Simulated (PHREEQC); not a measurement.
Part of a PHREEQC output (ion-association model, phreeqc.dat) (species under 1e-09 mol/kgw left out):

```
Initial solution 1.

-----------------------------Solution composition------------------------------

	Elements           Molality       Moles

	B                 1.600e-03   1.600e-03
	Cu(2)             2.600e-03   2.600e-03
	F                 6.400e-03   6.400e-03
	S(6)              2.600e-03   2.600e-03

----------------------------Description of solution----------------------------

                                       pH  =   2.796      Charge balance
                                       pe  =   4.000
    Specific Conductance (µS/cm,  20°C)  = 999
                        Density (g/cm³)  =   0.99876
                               Volume (L)  =   1.00184
                        Activity of water  =   1.000
                 Ionic strength (mol/kgw)  =   1.034e-02
                       Mass of water (kg)  =   1.000e+00
                 Total alkalinity (eq/kg)  =  -6.400e-03
                       Temperature (°C)  =  20.00
                  Electrical balance (eq)  =   6.523e-15
 Percent error, 100*(Cat-|An|)/(Cat+|An|)  =   0.00
                               Iterations  =  10
                                  Total H  = 1.110191e+02
                                  Total O  = 5.551915e+01

----------------------------Distribution of species----------------------------

                                               Log       Log       Log    mole V
   Species          Molality    Activity  Molality  Activity     Gamma  cm³/mol

   H+              1.754e-03   1.601e-03    -2.756    -2.796    -0.040      0.00
   H2O             5.551e+01   9.998e-01     1.744    -0.000     0.000     18.05
B             1.600e-03
   H3BO3           7.722e-04   7.741e-04    -3.112    -3.111     0.001     38.83
   BF4-            6.696e-04   6.035e-04    -3.174    -3.219    -0.045     (0)
   BF3OH-          1.034e-04   9.321e-05    -3.985    -4.031    -0.045     (0)
   BF2(OH)2-       5.443e-05   4.906e-05    -4.264    -4.309    -0.045     (0)
   BF(OH)3-        3.196e-07   2.881e-07    -6.495    -6.540    -0.045     (0)
Cu(2)         2.600e-03
   Cu+2            2.185e-03   1.473e-03    -2.660    -2.832    -0.171    -26.37
   CuSO4           3.867e-04   3.876e-04    -3.413    -3.412     0.001     12.42
   CuF+            2.798e-05   2.522e-05    -4.553    -4.598    -0.045     (0)
   CuOH+           1.021e-08   9.196e-09    -7.991    -8.036    -0.045     (0)
F             6.400e-03
   HF              2.160e-03   2.166e-03    -2.665    -2.664     0.001     12.26
   F-              1.096e-03   9.860e-04    -2.960    -3.006    -0.046     -1.32
   BF4-            6.696e-04   6.035e-04    -3.174    -3.219    -0.045     (0)
   BF3OH-          1.034e-04   9.321e-05    -3.985    -4.031    -0.045     (0)
   BF2(OH)2-       5.443e-05   4.906e-05    -4.264    -4.309    -0.045     (0)
   CuF+            2.798e-05   2.522e-05    -4.553    -4.598    -0.045     (0)
   HF2-            8.717e-06   7.857e-06    -5.060    -5.105    -0.045     21.87
   BF(OH)3-        3.196e-07   2.881e-07    -6.495    -6.540    -0.045     (0)
S(6)          2.600e-03
   SO4-2           2.006e-03   1.335e-03    -2.698    -2.874    -0.177     14.05
   CuSO4           3.867e-04   3.876e-04    -3.413    -3.412     0.001     12.42
   HSO4-           2.072e-04   1.868e-04    -3.684    -3.729    -0.045     39.97

------------------------------Saturation indices-------------------------------

  Phase               SI** log IAP   log K(293 K,   1 atm)

  H2(g)           -13.63    -16.72   -3.09  H2
  H2O(g)           -1.63     -0.00    1.63  H2O
  O2(g)           -57.73    -60.58   -2.85  O2

**For a gas, SI = log10(fugacity). Fugacity = pressure * phi / 1 atm.
  For ideal gases, phi = 1.
```

What share of the Cu does its main species hold, and what mean charge does dissolved Cu carry?

Cu+2 holds 84 % of the Cu; over all its species the charge per Cu is 1.69.

No solid was allowed to form. Complexes and solids missing from the database can't appear. Real BF4- forms and hydrolyses slowly; the run takes it at equilibrium. Rows of some solids may be left out of the saturation table. The pe isn't typed and stays at its default of 4, so the indices of metals, sulfur and redox gases mean little. The printed conductance leaves out ions that have no diffusion coefficient in the database.
